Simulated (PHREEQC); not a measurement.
A solution holds 0.026 mol/kgw HCl, 0.12 mol/kgw BaCl2 and 0.0016 mol/kgw H4SiO4, at 65 °C. It is in equilibrium with CO2 at log p = -3.4 (atm). Otherwise closed; pH follows from the charge balance.

All values are PHREEQC results (ion-association model, phreeqc.dat), not measurements.

Question: Give the saturation index SI = log(IAP/K) of SiO2(a) (SiO2), Chalcedony (SiO2), before anything precipitates. Which could form?

Answer: SiO2(a) -0.33; Chalcedony +0.39. Supersaturated: Chalcedony. (pH 1.70.)

Away from 25 °C the constants follow the database's enthalpies or fits; those with neither stay at their 25 °C values.
